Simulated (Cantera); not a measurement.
Cantera with NASA thermochemical tables; ideal gases at 1 bar, condensed phases pure. Values are per mole of reaction as written; species without (g) are pure solids or liquids, kept so even where they would boil at 1 bar. NbO: taken at fixed stoichiometry.

Question: Between 1775 and 2000 K, where is each reaction favourable under standard conditions?
- OH(g) + Nb ⇌ NbO + H(g)

Answer: 
- OH(g) + Nb ⇌ NbO + H(g): ΔG° is -155 kJ at 1775 K and -146 kJ at 2000 K; it stays negative (K > 1). ΔH° is -219 kJ and ΔS° -36 J/K at 2000 K.
